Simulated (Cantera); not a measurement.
Cantera run:

```python
import numpy as np
import cantera as ct

gas_names = """
    C CN CO CO2 C2 CCN CNC C2N2 C2O C3 C3O2 C4 C4N2 C5 N NCO NO NO2 NO3 N2 N2O O O2 O3 Ti TiO TiO2
""".split()
cond_names = """
    C(gr) Ti(a) Ti(b) Ti(L) TiC(s) TiC(L) TiN(s) TiN(L) TiO(a) TiO(b) TiO(L) TiO2(ru) TiO2(L) Ti2O3(a)
    Ti2O3(b) Ti2O3(L) Ti3O5(a) Ti3O5(b) Ti3O5(L) Ti4O7(s) Ti4O7(L)
""".split()


# ... load() reads the species with a 1 bar reference pressure and builds the phases ...
atoms = {
    'TiO2': {'Ti': 1, 'O': 2},
    'CO': {'C': 1, 'O': 1},
    'N2': {'N': 2},
}
top_T = {'C(gr)': 4500}  # K; cautious upper limits of use, not melting points


# ... equilibrate(T, P, feed) seeds the gas with the atoms and calls Mixture.equilibrate('TP', solver="vcs", rtol=1e-11, max_steps=5000) ...
results = []
feed = {'TiO2': 1, 'CO': 11, 'N2': 0.26}  # mol
T = 2575  # K
P = 170  # Pa
mix = equilibrate(T, P, feed)
results.append((T, P, feed, dict(zip(mix.species_names, mix.species_moles))))
print(gas.report(threshold=0.0001))
for i in range(1, mix.n_phases):
    print(f"{mix.phase(i).name:16s} {mix.phase_moles(i):12.5e} mol")
```

Output:

```
       temperature   2575 K
          pressure   170 Pa
           density   0.00025291 kg/m^3
  mean mol. weight   31.851 kg/kmol
   phase of matter   gas

                          1 kg             1 kmol
                     ---------------   ---------------
          enthalpy       -1.0374e+06       -3.3044e+07  J
   internal energy       -1.7096e+06       -5.4453e+07  J
           entropy             10446        3.3271e+05  J/K
    Gibbs function       -2.7935e+07       -8.8977e+08  J
 heat capacity c_p            1203.8             38342  J/K
 heat capacity c_v            942.74             30028  J/K

                      mass frac. Y      mole frac. X     chem. pot. / RT
                     ---------------   ---------------   ---------------
                CO           0.76628           0.87138           -40.271
               CO2          0.020788          0.015045           -62.092
                NO        0.00019828        0.00021047           -40.856
                N2          0.018334          0.020846            -38.07
                 O          0.005737          0.011421           -21.821
                O2        0.00051749        0.00051512           -43.642
               TiO          0.055341            0.0276           -41.027
              TiO2           0.13272           0.05293           -62.848
     [  +19 minor]        8.1513e-05        5.5661e-05

C(gr)             0.00000e+00 mol
Ti(L)             0.00000e+00 mol
TiC(s)            0.00000e+00 mol
TiN(s)            0.00000e+00 mol
TiO(L)            0.00000e+00 mol
TiO2(L)           0.00000e+00 mol
Ti2O3(L)          0.00000e+00 mol
Ti3O5(L)          0.00000e+00 mol
Ti4O7(L)          0.00000e+00 mol
```

These are equilibrium values from Cantera (NASA tables, ideal gas, pure condensed phases), not measurements of a reactor.
